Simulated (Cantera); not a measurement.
A perfectly stirred reactor is fed with C₂H₆ : O₂ : N₂ = 1 : 4.49 : 16.9 (molar parts), at 5.03 atm; it is adiabatic with a 800 K inlet, and is followed from long to short residence time, starting on the burning branch (τ in s: 0.043, 0.019, 0.0084, 0.0037, 0.0016, 0.00072, 0.00032, 0.00014, 6.2e-05, 2.7e-05, 1.2e-05).

Model: GRI-Mech 3.0 (53 species, 325 reactions), integrated in Cantera.

**Question.** What does this change do: O2 4.49 to 6.4 parts?

**Answer.** 
| quantity | before | after |
|---|---|---|
| blow-out, bracketed by the residence times tried | burning at 12.0 µs, the shortest tried | burning at 12.0 µs, the shortest tried |
| x(C₂H₆) at τ = 43.0 ms | 7.98e-8 | 1.03e-7 |
| x(O₂) at τ = 43.0 ms | 0.0413 | 0.114 |
| x(HCN) at τ = 43.0 ms | 1.13e-7 | 4.82e-8 |
| x(H) at τ = 43.0 ms | 0.000167 | 6.06e-5 |
| x(HCO) at τ = 43.0 ms | 7.53e-9 | 5.13e-9 |
| x(C₂H₆) at τ = 0.720 ms | 3.96e-6 | 4.72e-6 |
| x(O₂) at τ = 0.720 ms | 0.0452 | 0.116 |
| x(HCN) at τ = 0.720 ms | 3.59e-7 | 7.68e-8 |
| x(H) at τ = 0.720 ms | 0.000548 | 0.000208 |
| x(HCO) at τ = 0.720 ms | 4.20e-7 | 3.01e-7 |
